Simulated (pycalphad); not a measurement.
All values are pycalphad results on the COST 507 light-alloy database (1999) (1 atm), not direct measurements. The data set is of 1999 and partly superseded. Kinetics are ignored, which matters at the lower temperatures.

Question: Which phases does Cu-72 at.% Fe hold at 1663 K, with what compositions and amounts?

Answer: LIQUID with 17.3 at.% Fe and FCC_A1 with 89.9 at.% Fe. The lever rule gives (72 − 17.3)/(89.9 − 17.3) = 0.75 of FCC_A1 and 0.25 of LIQUID.

Question: Which phases does Cu-46 at.% Fe hold at 1559 K, with what compositions and amounts?

Answer: LIQUID with 8.8 at.% Fe and FCC_A1 with 91.1 at.% Fe. The lever rule gives (46 − 8.8)/(91.1 − 8.8) = 0.45 of FCC_A1 and 0.55 of LIQUID.

Question: Which phases does Cu-66 at.% Fe hold at 655 K, with what compositions and amounts?

Answer: FCC_A1 with 0.01 at.% Fe and BCC_A2 with 99.98 at.% Fe. The lever rule gives (66 − 0.0)/(100.0 − 0.0) = 0.66 of BCC_A2 and 0.34 of FCC_A1.

Question: Which phases does Cu-79 at.% Fe hold at 1714 K, with what compositions and amounts?

Answer: LIQUID with 54.6 at.% Fe and FCC_A1 with 89.7 at.% Fe. The lever rule gives (79 − 54.6)/(89.7 − 54.6) = 0.70 of FCC_A1 and 0.30 of LIQUID.

FCC_A1 is fcc; BCC_A2 is bcc.
